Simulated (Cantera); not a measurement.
Predominance diagram of Mg at 600 K against the partial pressures of O2 and F2 (log10, bar). Standard-state values (1 bar) from the NASA 1993 polynomials, evaluated with Cantera. Candidates: Mg(s), MgF2(s), MgO(s). Only these pure phases compete in this equilibrium. Not in the tables: oxide halides.

```
log p(F2) \ log p(O2)
        columns: -66, -61.2, -56.4, -51.6, -46.9, -42.1, -37.3, -32.5, -27.7, -22.9, -18.1, -13.4, -8.6, -3.8, 1
      1  A A A A A A A A A A A A A A A
   -2.8  A A A A A A A A A A A A A A A
   -6.6  A A A A A A A A A A A A A A A
  -10.4  A A A A A A A A A A A A A A A
  -14.1  A A A A A A A A A A A A A A A
  -17.9  A A A A A A A A A A A A A A A
  -21.7  A A A A A A A A A A A A A A A
  -25.5  A A A A A A A A A A A A A A A
  -29.3  A A A A A A A A A A A A A A A
  -33.1  A A A A A A A A A A A A A A A
  -36.9  A A A A A A A A A A A A A A A
  -40.6  A A A A A A A A A A A A A A A
  -44.4  A A A A A A A A A A A A A B B
  -48.2  A A A A A A A A A A A A B B B
    -52  A A A A A A A A A A B B B B B
```

A: MgF2(s); B: MgO(s).
